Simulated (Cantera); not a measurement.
## Roasting and sulfation: FeS₂ + SO₃ + N₂

A closed system holds: 1 mol FeS₂, a varied amount of SO₃, 13 mol N₂, equilibrated at 0.230 bar.

Method: chemical equilibrium by Gibbs-energy minimisation in Cantera with the NASA 1993 tables (ideal gas, pure condensed phases). Candidate condensed phases: Fe, FeO, FeS, FeSO₄, FeS₂, Fe₂O₃, Fe₂(SO₄)₃, Fe₃O₄, S; 19 gas species. Metal and sulfide melt together well below either melting point, which pure phases cannot show. Mutual solubility and eutectic melting of coexisting phases are not modelled. The tables' stoichiometric FeO is somewhat more stable than real wüstite, so its field is too wide. FeO, FeS: taken at fixed stoichiometry. Kinetics and transport are ignored.

Question: Map the stable condensed phases over T = 475, 550, 625, 700, 775, 850, 925, 1000, 1075, 1150, 1225 °C and n(SO₃) in mol = 0.053, 0.15, 0.24, 0.34, 0.43, 0.53, 0.62.

Answer: 
```
T in °C \ n(SO₃) in mol
         0.053  0.15  0.24  0.34  0.43  0.53  0.62
   1225      A     A     A     A     A     B     B
   1150      A     A     A     A     A     A     B
   1075      A     A     A     A     A     A     A
   1000      A     A     A     A     A     A     A
    925      A     A     A     A     A     A     A
    850      A     A     A     A     A     A     A
    775      A     A     A     A     A     A     A
    700      A     A     A     A     A     A     A
    625      A     A     A     A     A     A     A
    550      C     C     C     C     C     C     C
    475      D     D     D     D     D     D     D
```
A: FeS; B: FeO + FeS; C: FeS + FeS₂; D: FeS₂ + Fe₃O₄.
